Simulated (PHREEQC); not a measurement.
Part of a PHREEQC output (ion-association model, wateq4f.dat) (species under 1e-09 mol/kgw left out):

```
Initial solution 1.

-----------------------------Solution composition------------------------------

	Elements           Molality       Moles

	Ca                6.500e-04   6.500e-04
	Na                1.080e-04   1.080e-04
	P                 5.400e-05   5.400e-05
	S(6)              6.500e-04   6.500e-04
	Si                2.300e-06   2.300e-06

----------------------------Description of solution----------------------------

                                       pH  =   8.117      Charge balance
                                       pe  =   4.000
                        Activity of water  =   1.000
                 Ionic strength (mol/kgw)  =   2.529e-03
                       Mass of water (kg)  =   1.000e+00
                 Total alkalinity (eq/kg)  =   5.400e-05
                       Temperature (°C)  =  25.00
                  Electrical balance (eq)  =   1.285e-15
 Percent error, 100*(Cat-|An|)/(Cat+|An|)  =   0.00
                               Iterations  =   8
                                  Total H  = 1.110125e+02
                                  Total O  = 5.550904e+01

----------------------------Distribution of species----------------------------

                                               Log       Log       Log    mole V
   Species          Molality    Activity  Molality  Activity     Gamma  cm³/mol

   OH-             1.386e-06   1.311e-06    -5.858    -5.882    -0.024     (0)
   H+              8.039e-09   7.636e-09    -8.095    -8.117    -0.022      0.00
   H2O             5.551e+01   1.000e+00     1.744    -0.000     0.000     18.07
Ca            6.500e-04
   Ca+2            5.929e-04   4.771e-04    -3.227    -3.321    -0.094     (0)
   CaSO4           4.616e-05   4.618e-05    -4.336    -4.336     0.000     (0)
   CaHPO4          8.196e-06   8.201e-06    -5.086    -5.086     0.000     (0)
   CaPO4-          2.682e-06   2.541e-06    -5.571    -5.595    -0.024     (0)
   CaH2PO4+        4.969e-08   4.707e-08    -7.304    -7.327    -0.024     (0)
   CaOH+           1.094e-08   1.037e-08    -7.961    -7.984    -0.023     (0)
Na            1.080e-04
   Na+             1.077e-04   1.020e-04    -3.968    -3.992    -0.024     (0)
   NaSO4-          2.618e-07   2.479e-07    -6.582    -6.606    -0.024     (0)
   NaHPO4-         6.580e-09   6.233e-09    -8.182    -8.205    -0.024     (0)
P             5.400e-05
   HPO4-2          3.899e-05   3.135e-05    -4.409    -4.504    -0.095     (0)
   CaHPO4          8.196e-06   8.201e-06    -5.086    -5.086     0.000     (0)
   H2PO4-          4.070e-06   3.856e-06    -5.390    -5.414    -0.024     (0)
   CaPO4-          2.682e-06   2.541e-06    -5.571    -5.595    -0.024     (0)
   CaH2PO4+        4.969e-08   4.707e-08    -7.304    -7.327    -0.024     (0)
   NaHPO4-         6.580e-09   6.233e-09    -8.182    -8.205    -0.024     (0)
   PO4-3           3.024e-09   1.851e-09    -8.519    -8.733    -0.213     (0)
S(6)          6.500e-04
   SO4-2           6.036e-04   4.851e-04    -3.219    -3.314    -0.095     (0)
   CaSO4           4.616e-05   4.618e-05    -4.336    -4.336     0.000     (0)
   NaSO4-          2.618e-07   2.479e-07    -6.582    -6.606    -0.024     (0)
Si            2.300e-06
   H4SiO4          2.254e-06   2.255e-06    -5.647    -5.647     0.000     (0)
   H3SiO4-         4.603e-08   4.355e-08    -7.337    -7.361    -0.024     (0)

------------------------------Saturation indices-------------------------------

  Phase               SI** log IAP   log K(298 K,   1 atm)

  Chalcedony       -2.10     -5.65   -3.55  SiO2
  Cristobalite     -2.06     -5.65   -3.59  SiO2
  Gypsum           -2.05     -6.64   -4.58  CaSO4:2H2O
  H2(g)           -24.23    -27.38   -3.15  H2
  H2O(g)           -1.51     -0.00    1.51  H2O
  Hydroxyapatite    5.77      2.35   -3.42  Ca5(PO4)3OH
  Mirabilite      -10.18    -11.30   -1.11  Na2SO4:10H2O
  O2(g)           -34.72    -37.61   -2.89  O2
  Portlandite      -9.89     12.91   22.80  Ca(OH)2
  Quartz           -1.67     -5.65   -3.98  SiO2
  Silicagel        -2.63     -5.65   -3.02  SiO2
  SiO2(a)          -2.93     -5.65   -2.71  SiO2
  Thenardite      -11.12    -11.30   -0.18  Na2SO4

**For a gas, SI = log10(fugacity). Fugacity = pressure * phi / 1 atm.
  For ideal gases, phi = 1.
```

What share of the Si does its main species hold, and what mean charge does dissolved Si carry?

H4SiO4 holds 98 % of the Si; over all its species the charge per Si is -0.02.

Precipitation was switched off in this run. Saturation is exceeded, for instance for Hydroxyapatite; the values hold only as long as no solid forms. H3PO4, which wateq4f.dat lacks, is added to it with the constant of phreeqc.dat. Rows of some solids may be left out of the saturation table. The pe isn't typed and stays at its default of 4, so the indices of metals, sulfur and redox gases mean little.
